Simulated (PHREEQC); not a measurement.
PHREEQC input (ion-association model, wateq4f.dat):

```
SOLUTION_SPECIES
  PO4-3 + 3H+ = H3PO4  # constants of phreeqc.dat
    -log_k 21.721
    -delta_h -10.1 kJ
SOLUTION 1
  temp 35
  units mol/kgw
  pH 7 charge
  F 0.004718
  Si 5.3e-05
  P 0.24
  S(6) 0.0083
END
```

Output:

```
Initial solution 1.

-----------------------------Solution composition------------------------------

	Elements           Molality       Moles

	F                 4.718e-03   4.718e-03
	P                 2.400e-01   2.400e-01
	S(6)              8.300e-03   8.300e-03
	Si                5.300e-05   5.300e-05

----------------------------Description of solution----------------------------

                                       pH  =   1.392      Charge balance
                                       pe  =   4.000
                        Activity of water  =   0.995
                 Ionic strength (mol/kgw)  =   4.987e-02
                       Mass of water (kg)  =   1.000e+00
                 Total alkalinity (eq/kg)  =  -2.613e-01
                       Temperature (°C)  =  35.00
                  Electrical balance (eq)  =   6.266e-13
 Percent error, 100*(Cat-|An|)/(Cat+|An|)  =   0.00
                               Iterations  =  11
                                  Total H  = 1.117539e+02
                                  Total O  = 5.649959e+01

----------------------------Distribution of species----------------------------

                                               Log       Log       Log    mole V
   Species          Molality    Activity  Molality  Activity     Gamma  cm³/mol

   H+              4.766e-02   4.059e-02    -1.322    -1.392    -0.070      0.00
   OH-             6.223e-13   5.033e-13   -12.206   -12.298    -0.092     (0)
   H2O             5.551e+01   9.949e-01     1.744    -0.002     0.000     18.12
F             4.718e-03
   HF              4.506e-03   4.558e-03    -2.346    -2.341     0.005     (0)
   F-              7.705e-05   6.232e-05    -4.113    -4.205    -0.092     (0)
   H2F2            3.707e-05   3.750e-05    -4.431    -4.426     0.005     (0)
   SiF6-2          9.645e-06   4.420e-06    -5.016    -5.355    -0.339     (0)
   HF2-            1.439e-06   1.164e-06    -5.842    -5.934    -0.092     (0)
H(0)          2.094e-14
   H2              1.047e-14   1.059e-14   -13.980   -13.975     0.005     (0)
O(0)          0.000e+00
   O2              0.000e+00   0.000e+00   -61.317   -61.312     0.005     (0)
P             2.400e-01
   H3PO4           2.029e-01   2.053e-01    -0.693    -0.688     0.005     (0)
   H2PO4-          3.705e-02   3.061e-02    -1.431    -1.514    -0.083     (0)
   HPO4-2          1.079e-07   4.943e-08    -6.967    -7.306    -0.339     (0)
   PO4-3           3.855e-18   6.661e-19   -17.414   -18.176    -0.762     (0)
S(6)          8.300e-03
   HSO4-           6.092e-03   4.986e-03    -2.215    -2.302    -0.087     (0)
   SO4-2           2.208e-03   1.007e-03    -2.656    -2.997    -0.341     (0)
Si            5.300e-05
   H4SiO4          4.335e-05   4.386e-05    -4.363    -4.358     0.005     (0)
   SiF6-2          9.645e-06   4.420e-06    -5.016    -5.355    -0.339     (0)
   H3SiO4-         2.713e-13   2.208e-13   -12.566   -12.656    -0.090     (0)
   H2SiO4-2        1.467e-24   6.834e-25   -23.834   -24.165    -0.332     (0)

------------------------------Saturation indices-------------------------------

  Phase               SI** log IAP   log K(308 K,   1 atm)

  Chalcedony       -0.91     -4.35   -3.44  SiO2
  Cristobalite     -0.90     -4.35   -3.46  SiO2
  H2(g)           -10.78    -13.98   -3.19  H2
  H2O(g)           -1.26     -0.00    1.26  H2O
  O2(g)           -58.35    -61.31   -2.96  O2
  Quartz           -0.52     -4.35   -3.84  SiO2
  Silicagel        -1.44     -4.35   -2.91  SiO2
  SiO2(a)          -1.72     -4.35   -2.63  SiO2

**For a gas, SI = log10(fugacity). Fugacity = pressure * phi / 1 atm.
  For ideal gases, phi = 1.
```

No solid was allowed to form. H3PO4, which wateq4f.dat lacks, is added to it with the constant of phreeqc.dat. SiF6-2 is the database's only silicon fluoride. Rows of some solids may be left out of the saturation table. The pe isn't typed and stays at its default of 4, so the indices of metals, sulfur and redox gases mean little. Solids whose constants lack an enthalpy keep their 25 °C log K in the table.
